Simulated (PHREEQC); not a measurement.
2 mol of Quartz (SiO2) reacts with 1 kg of water at 25 °C by the database's rate law, with 86 m² per mol, salt factor 1. Oxygen alone is held at its pressure in air (log pO2 = -0.68). The system is closed to CO2. No other solid was allowed to form.

Base run: PHREEQC, ion-association model, phreeqc.dat. Each further column changes one thing. The table gives dissolved Si (mol/kgw).

```json
[
 {"time (s)": "100000", "base": "3.49e-7", "surface area ten times larger": "3.44e-6", "temperature from 25 to 40 °C": "1.98e-6"},
 {"time (s)": "251000", "base": "8.73e-7", "surface area ten times larger": "8.41e-6", "temperature from 25 to 40 °C": "4.92e-6"},
 {"time (s)": "631000", "base": "2.18e-6", "surface area ten times larger": "1.99e-5", "temperature from 25 to 40 °C": "1.21e-5"},
 {"time (s)": "1580000", "base": "5.38e-6", "surface area ten times larger": "4.29e-5", "temperature from 25 to 40 °C": "2.87e-5"},
 {"time (s)": "6310000", "base": "1.99e-5", "surface area ten times larger": "9.20e-5", "temperature from 25 to 40 °C": "8.88e-5"},
 {"time (s)": "1.58e7", "base": "4.29e-5", "surface area ten times larger": "0.000104", "temperature from 25 to 40 °C": "0.000143"},
 {"time (s)": "3.98e7", "base": "7.70e-5", "surface area ten times larger": "0.000105", "temperature from 25 to 40 °C": "0.000168"},
 {"time (s)": "1.00e8", "base": "0.000101", "surface area ten times larger": "0.000105", "temperature from 25 to 40 °C": "0.000170"}
]
```

 Away from 25 °C the constants follow the database's enthalpies or fits; those with neither stay at their 25 °C values.
